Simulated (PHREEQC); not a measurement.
Part of a PHREEQC output (ion-association model, wateq4f.dat) (species under 1e-09 mol/kgw left out):

```
Initial solution 1.

-----------------------------Solution composition------------------------------

	Elements           Molality       Moles

	C(4)              9.550e-04   9.550e-04
	K                 1.300e-03   1.300e-03
	Na                2.250e-02   2.250e-02

----------------------------Description of solution----------------------------

                                       pH  =  12.273      Charge balance
                                       pe  =   4.000
                        Activity of water  =   0.999
                 Ionic strength (mol/kgw)  =   2.439e-02
                       Mass of water (kg)  =   1.000e+00
                 Total alkalinity (eq/kg)  =   2.380e-02
                       Total CO2 (mol/kg)  =   9.550e-04
                       Temperature (°C)  =  25.00
                  Electrical balance (eq)  =  -7.112e-16
 Percent error, 100*(Cat-|An|)/(Cat+|An|)  =  -0.00
                               Iterations  =  10
                                  Total H  = 1.110343e+02
                                  Total O  = 5.553098e+01

----------------------------Distribution of species----------------------------

                                               Log       Log       Log    mole V
   Species          Molality    Activity  Molality  Activity     Gamma  cm³/mol

   OH-             2.190e-02   1.874e-02    -1.660    -1.727    -0.068     (0)
   H2O             5.551e+01   9.992e-01     1.744    -0.000     0.000     18.07
C(4)          9.550e-04
   CO3-2           7.699e-04   4.334e-04    -3.114    -3.363    -0.249     (0)
   NaCO3-          1.794e-04   1.554e-04    -3.746    -3.809    -0.062     (0)
   HCO3-           5.694e-06   4.933e-06    -5.245    -5.307    -0.062     (0)
   NaHCO3          5.310e-08   5.340e-08    -7.275    -7.272     0.002     (0)
K             1.300e-03
   K+              1.300e-03   1.114e-03    -2.886    -2.953    -0.067     (0)
Na            2.250e-02
   Na+             2.232e-02   1.925e-02    -1.651    -1.716    -0.064     (0)
   NaCO3-          1.794e-04   1.554e-04    -3.746    -3.809    -0.062     (0)
   NaHCO3          5.310e-08   5.340e-08    -7.275    -7.272     0.002     (0)

------------------------------Saturation indices-------------------------------

  Phase               SI** log IAP   log K(298 K,   1 atm)

  CO2(g)           -9.76    -11.23   -1.47  CO2
  H2(g)           -32.55    -35.70   -3.15  H2
  H2O(g)           -1.51     -0.00    1.51  H2O
  Nahcolite        -6.47     -7.02   -0.55  NaHCO3
  Natron           -5.49     -6.80   -1.31  Na2CO3:10H2O
  O2(g)           -18.10    -20.99   -2.89  O2
  Thermonatrite    -6.92     -6.79    0.12  Na2CO3:H2O
  Trona           -13.02    -13.82   -0.80  NaHCO3:Na2CO3:2H2O

**For a gas, SI = log10(fugacity). Fugacity = pressure * phi / 1 atm.
  For ideal gases, phi = 1.
```

What share of the C does its main species hold, and what mean charge does dissolved C carry?

CO3-2 holds 81 % of the C; over all its species the charge per C is -1.81.

Precipitation was switched off in this run. Species that the database lacks are ignored. Rows of some solids may be left out of the saturation table. The pe isn't typed and stays at its default of 4, so the indices of metals, sulfur and redox gases mean little.
